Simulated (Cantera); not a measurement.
A freely propagating, adiabatic, planar premixed flame of C2H6 : O2 : N2 = 1 : 3.18 : 12 (molar parts), unburnt at 600 K and 750 Torr; mixture-averaged transport, grid criteria slope 0.08 and curve 0.16, no radiation.

Detailed kinetics in Cantera: GRI-Mech 3.0 (53 species, 325 reactions). Burning velocities carry a grid error of a few per cent, more on coarse grids.

x: mole fraction of selected species; z is measured from the peak of heat release.

```csv
z (mm),T (K),u (m/s),x C2H6,x O2,x H2O2,x H,x CO2,x HCO
-0.859,600,1.41,0.0617,0.196,4.34e-8,<1e-8,1.82e-7,<1e-8
-0.573,602,1.42,0.0616,0.196,7.15e-7,<1e-8,4.45e-6,<1e-8
-0.429,609,1.44,0.0613,0.194,3.02e-6,<1e-8,2.41e-5,<1e-8
-0.286,658,1.57,0.0598,0.189,1.75e-5,3.27e-7,0.000234,<1e-8
-0.143,1019,2.50,0.0439,0.155,6.19e-5,5.22e-5,0.00344,1.07e-6
-0.0716,___,3.62,___,___,___,___,___,___
0,1830,4.71,0.00134,0.0628,2.04e-6,0.00416,0.0216,0.000106
0.0716,2001,5.16,6.36e-6,0.0335,3.51e-7,0.00867,0.0353,3.61e-5
0.143,2046,5.26,<1e-8,___,___,0.0111,___,___
0.286,2086,5.33,<1e-8,0.0156,1.88e-7,0.0120,0.0594,1.30e-7
0.573,2136,5.43,<1e-8,0.0130,1.57e-7,0.0109,0.0663,9.23e-8
1.15,2200,5.57,<1e-8,0.0108,1.25e-7,0.00845,0.0693,6.58e-8
2.29,2272,5.73,<1e-8,0.00841,9.73e-8,0.00588,0.0723,4.17e-8
```

Question: Some entries are withheld; supply them.

Answer: 
- -0.0716, T (K): 1437
- -0.0716, x C2H6: 0.0190
- -0.0716, x O2: 0.112
- -0.0716, x H2O2: 3.11e-5
- -0.0716, x H: 0.000657
- -0.0716, x CO2: 0.00995
- -0.0716, x HCO: 2.99e-5
- 0.143, x O2: 0.0219
- 0.143, x H2O2: 2.16e-7
- 0.143, x CO2: 0.0468
- 0.143, x HCO: 3.17e-6
